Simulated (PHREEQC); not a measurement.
PHREEQC input (ion-association model, wateq4f.dat):

```
SOLUTION 1
  temp 25
  units mol/kgw
  pH 7 charge
  Br 0.074
  Li 0.074
  Cl 0.03
  K 0.03
  Si 2.8e-05
END
```

Output:

```
Initial solution 1.

-----------------------------Solution composition------------------------------

	Elements           Molality       Moles

	Br                7.400e-02   7.400e-02
	Cl                3.000e-02   3.000e-02
	K                 3.000e-02   3.000e-02
	Li                7.400e-02   7.400e-02
	Si                2.800e-05   2.800e-05

----------------------------Description of solution----------------------------

                                       pH  =   6.907      Charge balance
                                       pe  =   4.000
                        Activity of water  =   0.996
                 Ionic strength (mol/kgw)  =   1.040e-01
                       Mass of water (kg)  =   1.000e+00
                 Total alkalinity (eq/kg)  =  -5.017e-18
                       Temperature (°C)  =  25.00
                  Electrical balance (eq)  =  -3.065e-15
 Percent error, 100*(Cat-|An|)/(Cat+|An|)  =  -0.00
                               Iterations  =   4
                                  Total H  = 1.110125e+02
                                  Total O  = 5.550633e+01

----------------------------Distribution of species----------------------------

                                               Log       Log       Log    mole V
   Species          Molality    Activity  Molality  Activity     Gamma  cm³/mol

   H+              1.505e-07   1.240e-07    -6.822    -6.907    -0.084      0.00
   OH-             1.061e-07   8.046e-08    -6.974    -7.094    -0.120     (0)
   H2O             5.551e+01   9.965e-01     1.744    -0.002     0.000     18.07
Br            7.400e-02
   Br-             7.400e-02   5.765e-02    -1.131    -1.239    -0.108     (0)
Cl            3.000e-02
   Cl-             3.000e-02   2.284e-02    -1.523    -1.641    -0.118     (0)
H(0)          2.125e-25
   H2              1.062e-25   1.088e-25   -24.974   -24.963     0.010     (0)
K             3.000e-02
   K+              3.000e-02   2.284e-02    -1.523    -1.641    -0.118     (0)
Li            7.400e-02
   Li+             7.400e-02   5.870e-02    -1.131    -1.231    -0.101     (0)
O(0)          0.000e+00
   O2              0.000e+00   0.000e+00   -42.467   -42.456     0.010     (0)
Si            2.800e-05
   H4SiO4          2.796e-05   2.863e-05    -4.554    -4.543     0.010     (0)
   H3SiO4-         4.443e-08   3.405e-08    -7.352    -7.468    -0.116     (0)
   H2SiO4-2        4.898e-14   1.869e-14   -13.310   -13.729    -0.419     (0)

------------------------------Saturation indices-------------------------------

  Phase               SI** log IAP   log K(298 K,   1 atm)

  Chalcedony       -0.99     -4.54   -3.55  SiO2
  Cristobalite     -0.95     -4.54   -3.59  SiO2
  H2(g)           -21.81    -24.96   -3.15  H2
  H2O(g)           -1.51     -0.00    1.51  H2O
  O2(g)           -39.56    -42.46   -2.89  O2
  Quartz           -0.56     -4.54   -3.98  SiO2
  Silicagel        -1.52     -4.54   -3.02  SiO2
  SiO2(a)          -1.83     -4.54   -2.71  SiO2

**For a gas, SI = log10(fugacity). Fugacity = pressure * phi / 1 atm.
  For ideal gases, phi = 1.
```

This is a speciation only: nothing precipitates in the calculation. Complexes and solids missing from the database can't appear. Rows of some solids may be left out of the saturation table. The pe isn't typed and stays at its default of 4, so the indices of metals, sulfur and redox gases mean little.
